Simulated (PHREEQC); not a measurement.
Model water analysis in mg/L, 25 °C, pH 7.83, pe -0.5: Na 2260; K 84.1; Ca 497; Mg 89.9; Cl 4420; S(6) as SO4 219; Alkalinity as HCO3 95.3; Br 16.1; Fe(2) 13.1; Ba 2.75; Si as SiO2 4.94; Zn 87.3.

Valence states are taken as typed.

Model: ion-association model, wateq4f.dat, run in PHREEQC.

Problem. The ionic strength comes out as 0.150 mol/kgw. What activity coefficients do ZnOH+, MgHCO3+, SO4-2, CaHCO3+, FeCl+ get?

Solution. ZnOH+ 0.76, MgHCO3+ 0.74, SO4-2 0.32, CaHCO3+ 0.77, FeCl+ 0.76.

No solid was allowed to form. Examples of supersaturated solids here: Barite, Siderite. Others may be too.
